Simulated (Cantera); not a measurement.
An isothermal, constant-pressure homogeneous reactor starts with CH4 : CO2 = 1 : 2.6 (molar parts), at 1448 K and 10.0 bar. Integrator tolerance rtol = 1e-08.

Model: GRI-Mech 3.0 (53 species, 325 reactions), integrated in Cantera.

Problem. What does this change do: temperature 1448 to 1900 K?

Solution. 
```tsv
quantity	before	after
x(CH4) at 2.00 s	0.0569 (gas-phase equilibrium 2.80e-5)	1.84e-7 (gas-phase equilibrium 1.97e-7)
x(CO2) at 2.00 s	0.357 (gas-phase equilibrium 0.142)	0.115 (gas-phase equilibrium 0.115)
x(HO2) at 2.00 s	<1e-12 (gas-phase equilibrium <1e-12)	3.25e-12 (gas-phase equilibrium 3.25e-12)
x(H2O2) at 2.00 s	<1e-12 (gas-phase equilibrium <1e-12)	2.69e-11 (gas-phase equilibrium 2.69e-11)
x(CH2CO) at 2.00 s	3.83e-5 (gas-phase equilibrium 8.01e-10)	1.23e-10 (gas-phase equilibrium 1.32e-10)
x(H2O) at 2.00 s	0.192 (gas-phase equilibrium 0.144)	0.171 (gas-phase equilibrium 0.171)
```
